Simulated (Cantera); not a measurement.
Cantera run, input and output.

```python
import numpy as np
import cantera as ct

gas = ct.Solution("gri30.yaml")
gas.TPX = 1498, 400000, {'CH4': 1, 'H2': 0.04, 'O2': 1.06, 'N2': 4}
reactor = ct.IdealGasConstPressureReactor(gas, energy="on", clone=False)
net = ct.ReactorNet([reactor])
net.rtol, net.atol = 1e-08, 1e-16
show = ['CH4', 'H2', 'O2', 'HCO', 'H2O2', 'CH2O']
times = np.geomspace(3e-06, 2, 10)

steps = ct.SolutionArray(gas, extra=["t"])
rows = []
print(f"{'t/s':>10s}{'T/K':>9s}{'P/Pa':>11s}" + "".join(f"{s:>11s}" for s in show))
for t in times:
    while net.time < t:
        t_next = net.step()
        steps.append(gas.state, t=t_next)
    rows.append([np.interp(t, steps.t, y) for y in (steps.T, steps.P, *steps(*show).X.T)])
    print(f"{t:10.3e}{rows[-1][0]:9.1f}{rows[-1][1]:11.4g}" + "".join(f"{x:11.3e}" for x in rows[-1][2:]))
rate = np.gradient(steps.T, steps.t)
print("integrator steps:", len(steps.t))
if steps.T.max() > steps.T[0] + 200:
    print(f"time of steepest temperature rise: {steps.t[rate.argmax()]:.4e} s")
gas.TPX = 1498, 400000, {'CH4': 1, 'H2': 0.04, 'O2': 1.06, 'N2': 4}
gas.equilibrate("HP")
print(f"equilibrium (HP): T = {gas.T:.1f} K  " + "  ".join(f"{s} {gas[s].X[0]:.3e}" for s in show))
```

Output:

```
       t/s      T/K       P/Pa        CH4         H2         O2        HCO       H2O2       CH2O
 3.000e-06   1498.0      4e+05  1.639e-01  6.558e-03  1.738e-01  9.884e-13  5.593e-08  9.105e-08
 1.331e-05   1497.9      4e+05  1.639e-01  6.559e-03  1.738e-01  3.923e-11  3.243e-07  2.705e-06
 5.906e-05   1498.5      4e+05  1.636e-01  6.576e-03  1.736e-01  3.832e-09  5.852e-07  1.008e-04
 2.621e-04   1518.0      4e+05  1.583e-01  7.492e-03  1.704e-01  1.464e-07  3.503e-06  1.440e-03
 1.163e-03   2584.0      4e+05  1.026e-10  1.460e-01  1.770e-05  4.291e-07  9.772e-09  2.883e-08
 5.160e-03   2584.6      4e+05  1.011e-10  1.459e-01  1.782e-05  4.296e-07  9.819e-09  2.881e-08
 2.289e-02   2584.6      4e+05  1.010e-10  1.459e-01  1.783e-05  4.296e-07  9.822e-09  2.881e-08
 1.016e-01   2584.6      4e+05  1.010e-10  1.459e-01  1.783e-05  4.296e-07  9.822e-09  2.881e-08
 4.507e-01   2584.6      4e+05  1.010e-10  1.459e-01  1.783e-05  4.296e-07  9.822e-09  2.881e-08
 2.000e+00   2584.6      4e+05  1.010e-10  1.459e-01  1.783e-05  4.296e-07  9.822e-09  2.881e-08
integrator steps: 1954
time of steepest temperature rise: 4.6883e-04 s
equilibrium (HP): T = 2584.6 K  CH4 1.138e-10  H2 1.459e-01  O2 1.783e-05  HCO 4.296e-07  H2O2 9.822e-09  CH2O 2.881e-08
```

Detailed kinetics in Cantera: GRI-Mech 3.0 (53 species, 325 reactions).
